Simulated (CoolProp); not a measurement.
The fluid at 298.15 K and 0.239 MPa is throttled through a valve to 0.0734 MPa with no heat exchange. The same conditions are run with several fluids, on thermodynamics alone (safety and materials aside).

Model: reference Helmholtz-energy equation of state of each fluid (C3F8 (R218): Lemmon 2006; R134a: Tillner-Roth 1994; carbonyl sulfide: Lemmon 2006; R152A: Outcalt 1996; R1123: Akasaka 2020), in CoolProp.

| fluid | temperature change (K) | final density (kg/m³) |
|---|---|---|
| C3F8 (R218) | -2.2 | 5.70 |
| R134a | -3.7 | 3.11 |
| carbonyl sulfide | -3.4 | 1.81 |
| R152A | -4.8 | 2.02 |
| R1123 | -2.2 | 2.47 |
